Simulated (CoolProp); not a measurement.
The fluid at 286.47 K and 0.365 MPa expands adiabatically to 0.106 MPa with isentropic efficiency 0.9. The same conditions are run with several fluids, on thermodynamics alone (safety and materials aside).

Model: reference Helmholtz-energy equation of state of each fluid (R1234yf: Lemmon 2022; hydrogen sulfide: Lemmon 2006; R1123: Akasaka 2020; methane: Setzmann 1991; carbonyl sulfide: Lemmon 2006), in CoolProp.

```csv
fluid,work (kJ/kg),final temperature (K),final density (kg/m³)
R1234yf,20.5,256.7,___
hydrogen sulfide,___,217.5,2.04
R1123,___,___,___
methane,___,219.3,0.937
carbonyl sulfide,37.3,224.8,3.51
```

Task: Fill in the missing entries.

Result: 
- R1234yf, final density (kg/m³): 5.90
- hydrogen sulfide, work (kJ/kg): 65.1
- R1123, work (kJ/kg): 28.8
- R1123, final temperature (K): 246.3
- R1123, final density (kg/m³): 4.34
- methane, work (kJ/kg): 142
